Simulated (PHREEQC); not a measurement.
PHREEQC input (ion-association model, wateq4f.dat):

```
SOLUTION 1
  temp 25
  units mmol/kgw
  pH 7 charge
  S(6) 2.5
  N(5) 0.378
  Al 0.126
  C(4) 0.012
END
```

Output (species under 1e-08 mol/kgw left out):

```
Initial solution 1.

-----------------------------Solution composition------------------------------

	Elements           Molality       Moles

	Al                1.260e-04   1.260e-04
	C(4)              1.200e-05   1.200e-05
	N(5)              3.780e-04   3.780e-04
	S(6)              2.500e-03   2.500e-03

----------------------------Description of solution----------------------------

                                       pH  =   2.387      Charge balance
                                       pe  =   4.000
                        Activity of water  =   1.000
                 Ionic strength (mol/kgw)  =   6.578e-03
                       Mass of water (kg)  =   1.000e+00
                 Total alkalinity (eq/kg)  =  -5.000e-03
                       Total CO2 (mol/kg)  =   1.200e-05
                       Temperature (°C)  =  25.00
                  Electrical balance (eq)  =   5.237e-14
 Percent error, 100*(Cat-|An|)/(Cat+|An|)  =   0.00
                               Iterations  =  12
                                  Total H  = 1.110174e+02
                                  Total O  = 5.551737e+01

----------------------------Distribution of species----------------------------

                                               Log       Log       Log    mole V
   Species          Molality    Activity  Molality  Activity     Gamma  cm³/mol

   H+              4.430e-03   4.102e-03    -2.354    -2.387    -0.033      0.00
   H2O             5.551e+01   9.999e-01     1.744    -0.000     0.000     18.07
Al            1.260e-04
   AlSO4+          8.487e-05   7.795e-05    -4.071    -4.108    -0.037     (0)
   Al+3            3.750e-05   1.878e-05    -4.426    -4.726    -0.300     (0)
   Al(SO4)2-       3.523e-06   3.235e-06    -5.453    -5.490    -0.037     (0)
   AlOH+2          6.344e-08   4.547e-08    -7.198    -7.342    -0.145     (0)
   AlHSO4+2        3.996e-08   2.836e-08    -7.398    -7.547    -0.149     (0)
C(4)          1.200e-05
   CO2             1.200e-05   1.202e-05    -4.921    -4.920     0.001     (0)
N(5)          3.780e-04
   NO3-            3.780e-04   3.461e-04    -3.423    -3.461    -0.038     (0)
S(6)          2.500e-03
   SO4-2           1.838e-03   1.312e-03    -2.736    -2.882    -0.146     (0)
   HSO4-           5.700e-04   5.235e-04    -3.244    -3.281    -0.037     (0)
   AlSO4+          8.487e-05   7.795e-05    -4.071    -4.108    -0.037     (0)
   Al(SO4)2-       3.523e-06   3.235e-06    -5.453    -5.490    -0.037     (0)
   AlHSO4+2        3.996e-08   2.836e-08    -7.398    -7.547    -0.149     (0)

------------------------------Saturation indices-------------------------------

  Phase               SI** log IAP   log K(298 K,   1 atm)

  Al(OH)3(a)       -8.37      2.43   10.80  Al(OH)3
  Basaluminite    -20.62      2.08   22.70  Al4(OH)10SO4
  Boehmite         -6.15      2.43    8.58  AlOOH
  CO2(g)           -3.45     -4.92   -1.47  CO2
  Diaspore         -4.44      2.43    6.88  AlOOH
  Gibbsite         -5.68      2.43    8.11  Al(OH)3
  H2(g)           -12.77    -15.92   -3.15  H2
  H2O(g)           -1.51     -0.00    1.51  H2O
  Jurbanite        -1.99     -5.22   -3.23  AlOHSO4
  O2(g)           -57.64    -60.53   -2.89  O2

**For a gas, SI = log10(fugacity). Fugacity = pressure * phi / 1 atm.
  For ideal gases, phi = 1.
```

Precipitation was switched off in this run. Rows of some solids may be left out of the saturation table. The pe isn't typed and stays at its default of 4, so the indices of metals, sulfur and redox gases mean little.
